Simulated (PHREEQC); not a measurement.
PHREEQC input (ion-association model, wateq4f.dat):

```
SOLUTION_SPECIES
  PO4-3 + 3H+ = H3PO4  # constants of phreeqc.dat
    -log_k 21.721
    -delta_h -10.1 kJ
SOLUTION 1
  temp 45
  units mol/kgw
  pH 7 charge
  P 0.73
  Na 0.76
  S(6) 0.03
  Zn 0.03
END
```

Output:

```
Initial solution 1.

-----------------------------Solution composition------------------------------

	Elements           Molality       Moles

	Na                7.600e-01   7.600e-01
	P                 7.300e-01   7.300e-01
	S(6)              3.000e-02   3.000e-02
	Zn                3.000e-02   3.000e-02

----------------------------Description of solution----------------------------

                                       pH  =   5.112      Charge balance
                                       pe  =   4.000
                        Activity of water  =   0.974
                 Ionic strength (mol/kgw)  =   8.634e-01
                       Mass of water (kg)  =   1.000e+00
                 Total alkalinity (eq/kg)  =   3.000e-02
                       Temperature (°C)  =  45.00
                  Electrical balance (eq)  =  -7.962e-09
 Percent error, 100*(Cat-|An|)/(Cat+|An|)  =  -0.00
                               Iterations  =   9
                                  Total H  = 1.124424e+02
                                  Total O  = 5.854622e+01

----------------------------Distribution of species----------------------------

                                               Log       Log       Log    mole V
   Species          Molality    Activity  Molality  Activity     Gamma  cm³/mol

   H+              1.043e-05   7.729e-06    -4.982    -5.112    -0.130      0.00
   OH-             8.535e-09   4.951e-09    -8.069    -8.305    -0.237     (0)
   H2O             5.551e+01   9.740e-01     1.744    -0.011     0.000     18.19
H(0)          5.753e-22
   H2              2.876e-22   3.509e-22   -21.541   -21.455     0.086     (0)
Na            7.600e-01
   Na+             7.427e-01   5.193e-01    -0.129    -0.285    -0.155     (0)
   NaSO4-          1.095e-02   7.157e-03    -1.961    -2.145    -0.185     (0)
   NaHPO4-         6.314e-03   4.128e-03    -2.200    -2.384    -0.185     (0)
O(0)          0.000e+00
   O2              0.000e+00   0.000e+00   -43.531   -43.445     0.086     (0)
P             7.300e-01
   H2PO4-          6.989e-01   4.570e-01    -0.156    -0.340    -0.185     (0)
   HPO4-2          2.423e-02   4.077e-03    -1.616    -2.390    -0.774     (0)
   NaHPO4-         6.314e-03   4.128e-03    -2.200    -2.384    -0.185     (0)
   H3PO4           5.330e-04   6.502e-04    -3.273    -3.187     0.086     (0)
   PO4-3           1.907e-08   3.459e-10    -7.720    -9.461    -1.741     (0)
S(6)          3.000e-02
   SO4-2           1.571e-02   2.442e-03    -1.804    -2.612    -0.809     (0)
   NaSO4-          1.095e-02   7.157e-03    -1.961    -2.145    -0.185     (0)
   ZnSO4           2.969e-03   3.622e-03    -2.527    -2.441     0.086     (0)
   Zn(SO4)2-2      1.842e-04   6.223e-05    -3.735    -4.206    -0.471     (0)
   HSO4-           4.712e-06   2.932e-06    -5.327    -5.533    -0.206     (0)
Zn            3.000e-02
   Zn+2            2.684e-02   5.478e-03    -1.571    -2.261    -0.690     (0)
   ZnSO4           2.969e-03   3.622e-03    -2.527    -2.441     0.086     (0)
   Zn(SO4)2-2      1.842e-04   6.223e-05    -3.735    -4.206    -0.471     (0)
   ZnOH+           4.114e-06   3.137e-06    -5.386    -5.504    -0.118     (0)
   Zn(OH)2         8.977e-10   1.095e-09    -9.047    -8.961     0.086     (0)
   Zn(OH)3-        5.724e-16   4.364e-16   -15.242   -15.360    -0.118     (0)
   Zn(OH)4-2       2.580e-23   8.716e-24   -22.588   -23.060    -0.471     (0)

------------------------------Saturation indices-------------------------------

  Phase               SI** log IAP   log K(318 K,   1 atm)

  Bianchite        -3.17     -4.94   -1.77  ZnSO4:6H2O
  Goslarite        -3.15     -4.95   -1.81  ZnSO4:7H2O
  H2(g)           -18.22    -21.45   -3.23  H2
  H2O(g)           -1.04     -0.01    1.03  H2O
  Mirabilite       -3.06     -3.30   -0.24  Na2SO4:10H2O
  O2(g)           -40.44    -43.44   -3.01  O2
  Thenardite       -2.98     -3.18   -0.21  Na2SO4
  Zincite(c)       -2.18      7.95   10.13  ZnO
  Zincosite        -7.00     -4.87    2.13  ZnSO4
  Zn(OH)2-a        -4.51      7.94   12.45  Zn(OH)2
  Zn(OH)2-b        -3.81      7.94   11.75  Zn(OH)2
  Zn(OH)2-c        -4.26      7.94   12.20  Zn(OH)2
  Zn(OH)2-e        -3.56      7.94   11.50  Zn(OH)2
  Zn(OH)2-g        -3.77      7.94   11.71  Zn(OH)2
  Zn2(OH)2SO4      -4.43      3.07    7.50  Zn2(OH)2SO4
  Zn3(PO4)2:4w      6.29    -25.75  -32.04  Zn3(PO4)2:4H2O
  Zn3O(SO4)2      -17.96     -1.80   16.16  ZnO:2ZnSO4
  Zn4(OH)6SO4      -9.46     18.94   28.40  Zn4(OH)6SO4
  ZnMetal         -34.32    -10.26   24.06  Zn
  ZnO(a)           -3.36      7.95   11.31  ZnO
  ZnSO4:H2O        -3.82     -4.89   -1.06  ZnSO4:H2O

**For a gas, SI = log10(fugacity). Fugacity = pressure * phi / 1 atm.
  For ideal gases, phi = 1.
```

This is a speciation only: nothing precipitates in the calculation. The ionic strength is past about 0.7 mol/kgw, beyond the range of this activity model, so the values are rough. Complexes and solids missing from the database can't appear. H3PO4, which wateq4f.dat lacks, is added to it with the constant of phreeqc.dat. Constants without temperature data keep their 25 °C values here. The database has no phosphate complexes of Zn. Rows of some solids may be left out of the saturation table. The pe isn't typed and stays at its default of 4, so the indices of metals, sulfur and redox gases mean little. Solids whose constants lack an enthalpy keep their 25 °C log K in the table.
